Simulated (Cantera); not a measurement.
A closed system holds: 1 mol CH3Cl, 0.39 mol F2, equilibrated at 698.15 K and 16.0 mbar.

Method: chemical equilibrium by Gibbs-energy minimisation in Cantera with the NASA 1993 tables (ideal gas, pure condensed phases). Candidate condensed phases: C, C6H6, C7H8, C8H18; 118 gas species. Equilibrium is a limit: real reactors are often held back by kinetics, nucleation or transport.

Base state: HCl 0.422, HF 0.329, H2 0.241, CH4 0.00821 (mole fractions); condensed: C(graphite).

**Question.** What changes in the equilibrium state with this change: CH3Cl replaced by CHF3?

**Answer.** 
```tsv
species	before	after
HF	0.329	0.590
CF4	<1e-9	0.410
HCl	0.422	0
H2	0.241	<1e-9
CH4	0.00821	<1e-9
C(graphite), mol	0.981	0.305
```
Condensed phases not in the tables: fluorocarbon polymer. Gases not in the tables: C2F6 and larger saturated fluorocarbons.

**Question.** What changes in the equilibrium state with this change: F2 from 0.39 to 0.022 mol?

**Answer.** 
```
species            before   after
----------------  -------  ------
HCl                 0.422   0.508
H2                  0.241   0.442
CH4               0.00821  0.0276
HF                  0.329  0.0224
C(graphite), mol    0.981   0.946
```
